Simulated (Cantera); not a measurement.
## Premixed flame

A freely propagating, adiabatic, planar premixed flame of C₂H₆ : O₂ : N₂ = 1 : 3.18 : 12 (molar parts), equivalence ratio 1.1, unburnt at 550 K and 750 Torr; multicomponent transport, grid criteria slope 0.08 and curve 0.16, no radiation.

Model: GRI-Mech 3.0 (53 species, 325 reactions), integrated in Cantera. Burning velocities carry a grid error of a few per cent, more on coarse grids.

| z (mm) | T (K) | u (m/s) | x C₂H₆ | x O₂ | x CO | x C₂H | x H₂ | x H₂O₂ |
|---|---|---|---|---|---|---|---|---|
| -0.905 | 550 | 1.20 | 0.0617 | 0.196 | 3.22e-6 | <1e-8 | 0.00113 | 3.38e-8 |
| -0.603 | 552 | 1.21 | 0.0616 | 0.196 | 6.23e-5 | <1e-8 | 0.00358 | 6.52e-7 |
| -0.453 | 559 | 1.23 | 0.0613 | 0.194 | 0.000264 | <1e-8 | 0.00644 | 2.71e-6 |
| -0.302 | 608 | 1.35 | 0.0601 | 0.189 | 0.00191 | <1e-8 | 0.0123 | 1.71e-5 |
| -0.151 | 978 | 2.22 | 0.0450 | 0.154 | 0.0174 | <1e-8 | 0.0227 | 6.44e-5 |
| -0.0754 | 1399 | 3.26 | 0.0203 | 0.112 | 0.0405 | 4.59e-8 | 0.0281 | 3.57e-5 |
| 0 | 1802 | 4.29 | 0.00150 | 0.0622 | 0.0670 | 2.71e-6 | 0.0289 | 2.09e-6 |
| 0.0754 | 1979 | 4.73 | 6.43e-6 | 0.0324 | 0.0715 | 2.82e-6 | 0.0233 | 3.45e-7 |
| 0.151 | 2026 | 4.82 | <1e-8 | 0.0209 | 0.0632 | 2.39e-7 | 0.0198 | 2.21e-7 |
| 0.302 | 2067 | 4.89 | <1e-8 | 0.0149 | 0.0524 | <1e-8 | 0.0190 | 1.92e-7 |
| 0.603 | 2119 | 4.99 | <1e-8 | 0.0122 | 0.0467 | <1e-8 | 0.0189 | 1.57e-7 |
| 1.21 | 2184 | 5.12 | <1e-8 | 0.0101 | 0.0443 | <1e-8 | 0.0176 | 1.23e-7 |
| 2.41 | 2255 | 5.26 | <1e-8 | 0.00760 | 0.0418 | <1e-8 | 0.0158 | 9.35e-8 |
x: mole fraction of selected species; z is measured from the peak of heat release.

- laminar burning velocity: 120 cm/s
- thermal thickness: 0.302 mm
- peak x(CO): 0.0726
- peak x(C₂H): 4.38e-6
- peak x(H₂): 0.0296
- peak x(H₂O₂): 6.50e-5
